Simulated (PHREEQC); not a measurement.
Model water analysis in mmol/kgw, 25 °C, pH 2.43, pe 9.6: Na 4.92; K 1.47; Ca 1.49; Mg 3.26; Cl 6.27; S(6) 8.62; Br 0.0112; Zn 0.0121; Ba 0.017; Cd 0.069; O(0) (counted as O atoms) 0.00923; Pb 0.0124.

Valence states are taken as typed.

All values are PHREEQC results (ion-association model, phreeqc.dat), not measurements.

### Question
Give the saturation index SI = log(IAP/K) of Barite (BaSO4), Gypsum (CaSO4:2H2O), before anything precipitates. Which could form?

### Answer
Barite +2.03; Gypsum -1.13. Supersaturated: Barite. (pH 2.43.)

A positive SI says that a solid can form, not how fast.
